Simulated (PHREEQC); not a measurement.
## Spent oxide etchant: an equilibrium model

A solution holds 0.012 mol/kgw NH4HF2, 0.00091 mol/kgw H2SiF6, 9.3e-05 mol/kgw HBF4 and 0.001 mol/kgw HCl, at 25 °C. Closed to the air; pH follows from the charge balance.

All values are PHREEQC results (ion-association model, wateq4f.dat), not measurements.

Task: Give the saturation index SI = log(IAP/K) of Chalcedony (SiO2), Quartz (SiO2), before anything precipitates. Which could form?

Result: Chalcedony -5.43; Quartz -5.01. All of them are undersaturated. (pH 3.01.)

SiF6-2 is the database's only silicon fluoride. Real BF4- forms and hydrolyses slowly; the run takes it at equilibrium.

A positive SI says that a solid can form, not how fast.
